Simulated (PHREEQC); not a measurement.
Part of a PHREEQC output (ion-association model, phreeqc.dat) (species under 1e-09 mol/kgw left out):

```
Initial solution 1.

-----------------------------Solution composition------------------------------

	Elements           Molality       Moles

	B                 4.400e-02   4.400e-02
	C(4)              3.837e-03   3.837e-03  Equilibrium with CO2(g)
	Cl                2.400e-01   2.400e-01
	Cu(2)             1.200e-01   1.200e-01

----------------------------Description of solution----------------------------

                                       pH  =   3.771      Charge balance
                                       pe  =   4.000
    Specific Conductance (µS/cm,  20°C)  = 17265
                        Density (g/cm³)  =   1.01383
                               Volume (L)  =   1.00513
                        Activity of water  =   0.993
                 Ionic strength (mol/kgw)  =   3.296e-01
                       Mass of water (kg)  =   1.000e+00
                 Total alkalinity (eq/kg)  =  -2.523e-16
                       Total CO2 (mol/kg)  =   3.837e-03
                       Temperature (°C)  =  20.00
                  Electrical balance (eq)  =   2.912e-14
 Percent error, 100*(Cat-|An|)/(Cat+|An|)  =   0.00
                               Iterations  =  11
                                  Total H  = 1.111449e+02
                                  Total O  = 5.564611e+01

----------------------------Distribution of species----------------------------

                                               Log       Log       Log    mole V
   Species          Molality    Activity  Molality  Activity     Gamma  cm³/mol

   H+              2.171e-04   1.694e-04    -3.663    -3.771    -0.108      0.00
   H2O             5.551e+01   9.933e-01     1.744    -0.003     0.000     18.05
B             4.400e-02
   H3BO3           4.400e-02   4.747e-02    -1.357    -1.324     0.033     38.83
   H2BO3-          2.003e-07   1.470e-07    -6.698    -6.833    -0.134     (0)
C(4)          3.837e-03
   CO2             3.628e-03   3.914e-03    -2.440    -2.407     0.033     34.19
   CuHCO3+         1.947e-04   1.428e-04    -3.711    -3.845    -0.134     (0)
   HCO3-           1.328e-05   9.529e-06    -4.877    -5.021    -0.144     25.57
   CuCO3           3.528e-07   3.806e-07    -6.452    -6.420     0.033     (0)
   (CO2)2          2.199e-07   2.373e-07    -6.658    -6.625     0.033     68.37
Cl            2.400e-01
   Cl-             2.246e-01   1.529e-01    -0.649    -0.816    -0.167     18.39
   CuCl+           1.405e-02   9.596e-03    -1.852    -2.018    -0.166      2.70
   CuCl2           6.913e-04   7.458e-04    -3.160    -3.127     0.033     24.79
   CuCl3-          5.415e-07   3.697e-07    -6.266    -6.432    -0.166     (0)
Cu(2)         1.200e-01
   Cu+2            1.051e-01   2.991e-02    -0.979    -1.524    -0.546    -25.60
   CuCl+           1.405e-02   9.596e-03    -1.852    -2.018    -0.166      2.70
   CuCl2           6.913e-04   7.458e-04    -3.160    -3.127     0.033     24.79
   CuHCO3+         1.947e-04   1.428e-04    -3.711    -3.845    -0.134     (0)
   Cu2(OH)2+2      2.804e-06   8.128e-07    -5.552    -6.090    -0.538     (0)
   CuOH+           2.569e-06   1.754e-06    -5.590    -5.756    -0.166     (0)
   CuCl3-          5.415e-07   3.697e-07    -6.266    -6.432    -0.166     (0)
   CuCO3           3.528e-07   3.806e-07    -6.452    -6.420     0.033     (0)
   Cu(OH)2         1.993e-08   2.150e-08    -7.701    -7.668     0.033     (0)

------------------------------Saturation indices-------------------------------

  Phase               SI** log IAP   log K(293 K,   1 atm)

  CO2(g)           -1.00     -2.41   -1.41  CO2	 Pressure   0.1 atm, phi 0.999
  H2(g)           -15.58    -18.67   -3.09  H2
  H2O(g)           -1.64     -0.00    1.63  H2O
  O2(g)           -53.83    -56.69   -2.85  O2

**For a gas, SI = log10(fugacity). Fugacity = pressure * phi / 1 atm.
  For ideal gases, phi = 1.
```

What share of the C does its main species hold, and what mean charge does dissolved C carry?

CO2 holds 95 % of the C; over all its species the charge per C is 0.05.

No solid was allowed to form. Complexes and solids missing from the database can't appear. Rows of some solids may be left out of the saturation table. The pe isn't typed and stays at its default of 4, so the indices of metals, sulfur and redox gases mean little. The printed conductance leaves out ions that have no diffusion coefficient in the database.
